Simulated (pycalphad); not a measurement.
CALPHAD calculation (pycalphad, COST 507 light-alloy database (1999)), 1 atm. The data set is of 1999 and partly superseded. Phase fractions are per mole of atoms.

Question: Give the equilibrium state of Si-94.8V (at.%) at 1500 K.

Answer: BCC_A2, fraction 0.866, with 97.1 V at.%; SIV3, fraction 0.134, with 80.0 V at.%.

Database names, with the compositions (at.%) that they take in these runs: SIV3: V 75-80 Si 20-25. BCC_A2 is bcc.
